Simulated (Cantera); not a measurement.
Feed: 1 mol acetone, 3.2 mol H₂, equilibrated at 2325 K and 75.0 Torr.

Equilibrium computed with Cantera from the NASA thermochemical tables; the gas is ideal and each condensed phase is pure. Candidate condensed phases: C, C₆H₆, C₇H₈, C₈H₁₈, H₂O; 110 gas species. The feed counts by its element totals alone. Kinetics and transport are ignored.

Base state: H₂ 0.828, CO 0.137, H 0.0316, C₂H₂ (acetylene) 0.00405, CH₄ 1.40e-5 (mole fractions); condensed: C(graphite).

Question: What changes in the equilibrium state with this change: pressure from 75.0 Torr to 3.53 Torr?

Answer: 
```json
[
 {"species": "H₂", "before": "0.828", "after": "0.730"},
 {"species": "H", "before": "0.0316", "after": "0.137"},
 {"species": "CO", "before": "0.137", "after": "0.129"},
 {"species": "CH₄", "before": "1.40e-5", "after": "5.11e-7"},
 {"species": "C₂H", "before": "7.44e-6", "after": "3.22e-5"},
 {"species": "C₂H₂ (acetylene)", "before": "0.00405", "after": "0.00357"},
 {"species": "C(graphite), mol", "before": "1.94", "after": "1.94"}
]
```
